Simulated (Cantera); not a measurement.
An adiabatic, constant-volume homogeneous reactor starts with CH₄ : O₂ : N₂ = 1 : 1.54 : 14 (molar parts), at 1675 K and 2000000 Pa.

Detailed kinetics in Cantera: GRI-Mech 3.0 (53 species, 325 reactions). The pressure lies above the range GRI-Mech 3.0 was tuned for (to about 10 atm).

One state of this run: T (K) = 2736; P (bar) = 33.7; x CH₄ = 4.75e-12; x O₂ = 0.000184; x HO₂ = 3.00e-7; x H₂O = 0.0950; x CH₂O = 9.71e-9; x H₂O₂ = 8.40e-8. x: mole fraction; the columns are a selection and need not sum to one.

Which value of t (s) does it belong to?
(A) 2.08e-5
(B) 0.000368
(C) 5.43e-5
(D) 8.00e-6

B, 0.000368
